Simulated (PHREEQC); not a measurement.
Part of a PHREEQC output (ion-association model, wateq4f.dat) (species under 1e-09 mol/kgw left out):

```
Initial solution 1.

-----------------------------Solution composition------------------------------

	Elements           Molality       Moles

	C(4)              1.606e-05   1.606e-05  Equilibrium with CO2(g)
	F                 7.220e-03   7.220e-03
	N(-3)             6.000e-05   6.000e-05
	Si                1.100e-05   1.100e-05

----------------------------Description of solution----------------------------

                                       pH  =   2.718      Charge balance
                                       pe  =   4.000
                        Activity of water  =   1.000
                 Ionic strength (mol/kgw)  =   2.076e-03
                       Mass of water (kg)  =   1.000e+00
                 Total alkalinity (eq/kg)  =  -7.160e-03
                       Total CO2 (mol/kg)  =   1.606e-05
                       Temperature (°C)  =  19.00
                  Electrical balance (eq)  =  -1.127e-14
 Percent error, 100*(Cat-|An|)/(Cat+|An|)  =  -0.00
                               Iterations  =  23
                                  Total H  = 1.110198e+02
                                  Total O  = 5.550625e+01

----------------------------Distribution of species----------------------------

                                               Log       Log       Log    mole V
   Species          Molality    Activity  Molality  Activity     Gamma  cm³/mol

   H+              2.005e-03   1.913e-03    -2.698    -2.718    -0.020      0.00
   H2O             5.551e+01   9.998e-01     1.744    -0.000     0.000     18.04
C(4)          1.606e-05
   CO2             1.606e-05   1.607e-05    -4.794    -4.794     0.000     (0)
   HCO3-           3.603e-09   3.431e-09    -8.443    -8.465    -0.021     (0)
F             7.220e-03
   HF              4.919e-03   4.921e-03    -2.308    -2.308     0.000     (0)
   F-              2.007e-03   1.908e-03    -2.698    -2.719    -0.022     (0)
   H2F2            7.809e-05   7.813e-05    -4.107    -4.107     0.000     (0)
   HF2-            3.601e-05   3.424e-05    -4.444    -4.465    -0.022     (0)
   SiF6-2          1.099e-05   9.027e-06    -4.959    -5.044    -0.086     (0)
N(-3)         6.000e-05
   NH4+            6.000e-05   5.708e-05    -4.222    -4.244    -0.022     (0)
Si            1.100e-05
   SiF6-2          1.099e-05   9.027e-06    -4.959    -5.044    -0.086     (0)
   H4SiO4          5.242e-09   5.244e-09    -8.281    -8.280     0.000     (0)

------------------------------Saturation indices-------------------------------

  Phase               SI** log IAP   log K(292 K,   1 atm)

  Chalcedony       -4.66     -8.28   -3.62  SiO2
  CO2(g)           -3.40     -4.79   -1.39  CO2
  Cristobalite     -4.61     -8.28   -3.67  SiO2
  H2(g)           -13.44    -16.56   -3.12  H2
  H2O(g)           -1.67     -0.00    1.67  H2O
  NH3(g)          -12.85    -10.96    1.89  NH3
  O2(g)           -58.39    -61.24   -2.85  O2
  Quartz           -4.21     -8.28   -4.07  SiO2
  Silicagel        -5.20     -8.28   -3.08  SiO2
  SiO2(a)          -5.52     -8.28   -2.76  SiO2

**For a gas, SI = log10(fugacity). Fugacity = pressure * phi / 1 atm.
  For ideal gases, phi = 1.
```

### Question
What share of the F does its main species hold, and what mean charge does dissolved F carry?

### Answer
HF holds 68 % of the F; over all its species the charge per F is -0.29.

No solid was allowed to form. Complexes and solids missing from the database can't appear. SiF6-2 is the database's only silicon fluoride. Rows of some solids may be left out of the saturation table. The pe isn't typed and stays at its default of 4, so the indices of metals, sulfur and redox gases mean little.
